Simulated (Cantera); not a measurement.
# Equilibrium for titanium nitride, carbide and oxide coatings: Ti(OiPr)₄ + NH₃ + N₂

Charge: 1 mol Ti(OiPr)₄, 0.28 mol NH₃, 11 mol N₂, at 13.3 mbar.

Cantera equilibrium calculation (NASA polynomials, part measured and part estimated; ideal gas, pure solids and liquids). Candidate condensed phases: C, C₆H₆, C₇H₈, C₈H₁₈, H₂O, Ti, TiC, TiN, TiO, TiO₂, Ti₂O₃, Ti₃O₅, Ti₄O₇; 139 gas species. The feed counts by its element totals alone. Mutual solubility and eutectic melting of coexisting phases are not modelled. TiN, TiC: taken at fixed stoichiometry. Condensed phases not in the tables: Magnéli phases beyond Ti₄O₇, solid solutions among these carbides, nitrides and lower oxides. Rates play no part.

At 1025 K the condensed part is C(graphite) + TiO₂(rutile). At 1100 K the condensed part is C(graphite) + TiN(s) + Ti₄O₇(s). From 1175 K to 1400 K the condensed part is C(graphite) + TiN(s). From 1475 K to 1700 K the condensed part is C(graphite) + TiC(s).

| T (K) | log p H₂ | log p N₂ | log p CO | log p HCN | log p H | log p CH₄ | log p H₂O | log p HNC | n C(graphite) | n TiO₂(rutile) | n TiN(s) | n Ti₄O₇(s) | n TiC(s) |
|---|---|---|---|---|---|---|---|---|---|---|---|---|---|
| 1025 | -2.16 | -2.27 | -3.02 | -7.33 | -9.44 | -5.45 | -5.75 | -10.08 | 10.00 | 1.00 | 0 | 0 | 0 |
| 1100 | -2.17 | -2.29 | -2.83 | -6.88 | -8.67 | -5.79 | -6.05 | -9.43 | 8.85 | 0 | 0.511 | 0.122 | 0 |
| 1175 | -2.18 | -2.31 | -2.74 | -6.50 | -8.00 | -6.08 | -6.38 | -8.85 | 8.00 | 0 | 1.00 | 0 | 0 |
| 1250 | -2.18 | -2.31 | -2.74 | -6.14 | -7.41 | -6.32 | -6.74 | -8.34 | 8.00 | 0 | 1.00 | 0 | 0 |
| 1325 | -2.18 | -2.31 | -2.74 | -5.83 | -6.88 | -6.53 | -7.06 | -7.88 | 8.00 | 0 | 1.00 | 0 | 0 |
| 1400 | -2.18 | -2.31 | -2.74 | -5.55 | -6.40 | -6.72 | -7.34 | -7.47 | 7.99 | 0 | 1.00 | 0 | 0 |
| 1475 | -2.19 | -2.30 | -2.74 | -5.30 | -5.98 | -6.91 | -7.62 | -7.11 | 6.99 | 0 | 0 | 0 | 1.00 |
| 1550 | -2.19 | -2.30 | -2.74 | -5.07 | -5.60 | -7.07 | -7.85 | -6.78 | 6.98 | 0 | 0 | 0 | 1.00 |
| 1625 | -2.19 | -2.30 | -2.74 | -4.87 | -5.25 | -7.21 | -8.06 | -6.48 | 6.97 | 0 | 0 | 0 | 1.00 |
| 1700 | -2.19 | -2.30 | -2.74 | -4.68 | -4.93 | -7.34 | -8.25 | -6.20 | 6.95 | 0 | 0 | 0 | 1.00 |
log p: log10 of the partial pressure in bar; n: condensed amount in mol.
